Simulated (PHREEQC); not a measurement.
A made-up water analysis in mmol/kgw, 25 °C, pH 3.66, pe 13: Na 54.1; K 4.59; Ca 7.43; Mg 0.652; Cl 19.7; S(6) 28.4; Ba 0.02; Mn(2) 1.64; Zn 0.0193.

Valence states are taken as typed.

Computed with PHREEQC (ion-association model, phreeqc.dat).

| quantity | before | after |
|---|---|---|
| ionic strength (mol/kgw) | 0.0959 | 0.0749 |
| Na+ (mol/kgw) | 0.0519 | 0.0530 |
| SO4-2 (mol/kgw) | 0.0221 | 0.0104 |
| Ca+2 (mol/kgw) | 0.00471 | 0.00564 |
| K+ (mol/kgw) | 0.00434 | 0.00446 |
| CaSO4 (mol/kgw) | 0.00271 | 0.00178 |
| SI of Gypsum (CaSO4:2H2O) | -0.23 | -0.41 |
| SI of Halite (NaCl) | -4.78 | -4.75 |

Problem. What was changed between the two runs?
A) S(6) from 28.4 to 14.2 mmol/kgw
B) all concentrations times 2 at the same typed pH
C) temperature from 25 to 5 °C at the same typed pH

Solution. A, S(6) from 28.4 to 14.2 mmol/kgw

This is a speciation only: nothing precipitates in the calculation. Some of these states are supersaturated (in Barite, for instance).
